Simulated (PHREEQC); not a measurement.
Predominance of Al at 25 °C: total Al 1e-07 mol/kgw, in an inert sodium salt; pH is set by adding NaOH or an inert acid, and the ionic strength runs from 0.10 to 0.63 mol/kgw over the map. No CO2 enters from the air. The second axis is log10 of total S(6) in mol/kgw; Al is present as Al, under 0.21 atm of O2. The run lets Gibbsite, Basaluminite precipitate or redissolve, and no other solid.  Each point names the form that holds most of the Al.

Equilibrium calculation in PHREEQC: ion-association model, wateq4f.dat.

**Question.** At log total S(6) = -6.9, how does the predominant form change with pH (grid from 1 to 9, step 0.5)?

**Answer.** Al+3 at pH 1 to 5; Al(OH)2+ at pH 5.5; Gibbsite (solid) at pH 6 to 7; Al(OH)4- at pH 7.5 to 9.

**Question.** At log total S(6) = -4.9, how does the predominant form change with pH (grid from 1 to 9, step 0.5)?

**Answer.** Al+3 at pH 1 to 5; Al(OH)2+ at pH 5.5; Gibbsite (solid) at pH 6 to 7; Al(OH)4- at pH 7.5 to 9.

Phases and species missing from the database can't appear, and slow reactions may keep a real system off this map.
